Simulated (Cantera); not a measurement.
Cantera run:

```python
import numpy as np
import cantera as ct

gas_names = """
    TiCL4 H N
""".split()
cond_names = """
    NH4CL(a) NH4CL(b) TiCL2(s)
""".split()


# ... load() reads the species with a 1 bar reference pressure and builds the phases ...
species = {s.name: s for s in load("nasa_gas.yaml", gas_names) + load("nasa_condensed.yaml", cond_names)}
# Each term lists the table entries of one substance; the one whose range holds T is used.
reactions = {
    'TiCl4(g) + 8 H(g) + 2 N(g) = 2 NH4Cl + TiCl2':
        [(-1, ['TiCL4']), (-8, ['H']), (-2, ['N']), (2, ['NH4CL(a)', 'NH4CL(b)']), (1, ['TiCL2(s)'])],
}


def pick(names, T):
    return next(species[n] for n in names if species[n].thermo.min_temp <= T <= species[n].thermo.max_temp)


results = []
for label, terms in reactions.items():
    print(label)
    print("     T/K   dH/kJ  dS/(J/K)   dG/kJ   log10 K")
    for T in [448, 473, 498, 523, 548, 573, 598, 623, 648, 673, 698]:
        used = [(nu, pick(names, T)) for nu, names in terms]
        dH = sum(nu * s.thermo.h(T) for nu, s in used) / 1e6
        dS = sum(nu * s.thermo.s(T) for nu, s in used) / 1e3
        dG = dH - T * dS / 1e3
        logK = -dG * 1e6 / (ct.gas_constant * T * np.log(10))
        results.append((label, T, dH, dS, dG, logK, [s.name for _, s in used]))
        print(f"{T:8g} {dH:8.1f} {dS:8.1f} {dG:8.1f} {logK:8.2f}")
```

It prints:

```
TiCl4(g) + 8 H(g) + 2 N(g) = 2 NH4Cl + TiCl2
     T/K   dH/kJ  dS/(J/K)   dG/kJ   log10 K
     448  -3076.3  -1317.7  -2486.0   289.85
     473  -3069.5  -1302.7  -2453.3   270.92
     498  -3070.9  -1305.7  -2420.7   253.90
     523  -3072.2  -1308.2  -2388.0   238.50
     548  -3073.3  -1310.3  -2355.3   224.50
     573  -3074.3  -1312.1  -2322.5   211.71
     598  -3075.1  -1313.5  -2289.7   199.99
     623  -3075.8  -1314.7  -2256.8   189.21
     648  -3076.4  -1315.6  -2223.9   179.26
     673  -3076.8  -1316.2  -2191.0   170.05
     698  -3077.1  -1316.6  -2158.1   161.50
```

Source: NASA polynomial tables (part measured, part estimated), evaluated in Cantera. Condensed species are held in their standard states even where they would react or evaporate.
